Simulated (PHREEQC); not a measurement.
NaOH is added in steps, without added water, to 1 kg of water holding 13 mmol/kgw HF, 0.33 mmol/kgw NH4F, 0.24 mmol/kgw (NH4)2SiF6 and 190 mmol/kgw H3PO4, at 25 °C. Oxygen is held at 0.21 atm. CO2 from the air is kept out. No solid was allowed to form.

Base run: PHREEQC, ion-association model, wateq4f.dat. Each further column changes one thing. The table gives H2PO4- (mol/kgw).

```
NaOH added (mol)     base  HF left out  (NH4)2SiF6 left out  solids may form
----------------  -------  -----------  -------------------  ---------------
0                  0.0379       0.0382               0.0378           0.0379
0.03833            0.0598       0.0604               0.0597           0.0598
0.07667            0.0880       0.0891               0.0880           0.0880
0.115               0.120        0.121                0.120            0.120
0.1342              0.136        0.138                0.136            0.136
0.1725              0.168        0.173                0.168            0.168
0.2108              0.182        0.169                0.181            0.182
0.2492              0.144        0.131                0.143            0.144
0.2875              0.106       0.0930                0.105            0.106
0.3258             0.0677       0.0548               0.0668           0.0677
0.345              0.0487       0.0358               0.0477           0.0487
0.3833             0.0106     0.000214              0.00965           0.0106
0.4217            1.23e-5      7.13e-6              1.14e-5          1.23e-5
0.46              3.11e-6      2.14e-6              2.96e-6          3.11e-6
```

The ionic strength passes 0.7 mol/kgw, the rough limit of the ion-association models, in part of: base; HF left out; (NH4)2SiF6 left out; solids may form. wateq4f.dat counts part of the HF as a dimer, H2F2, which phreeqc.dat doesn't know; its constant is uncertain. H3PO4, which wateq4f.dat lacks, is added to it with the constant of phreeqc.dat. SiF6-2 is the database's only silicon fluoride. Solids allowed in the column 'solids may form': SiO2(a).
